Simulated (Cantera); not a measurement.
Charge: 1 mol TiCl4, 0.088 mol O2, 47 mol H2, 12 mol NH3, equilibrated at 0.00133 bar.

Method: chemical equilibrium by Gibbs-energy minimisation in Cantera with the NASA 1993 tables (ideal gas, pure condensed phases). Candidate condensed phases: H2O, NH4Cl, Ti, TiCl2, TiCl3, TiCl4, TiN, TiO, TiO2, Ti2O3, Ti3O5, Ti4O7; 38 gas species. Mutual solubility and eutectic melting of coexisting phases are not modelled. TiN: taken at fixed stoichiometry. Condensed phases not in the tables: TiOCl. Kinetics and transport are ignored.

At 1148 K, list the 4 most abundant gas species with their mole fractions, and the condensed phases.

H2 0.868, N2 0.0765, HCl 0.0551, H2O 4.42e-5. Condensed: TiN(s) + Ti3O5(s).
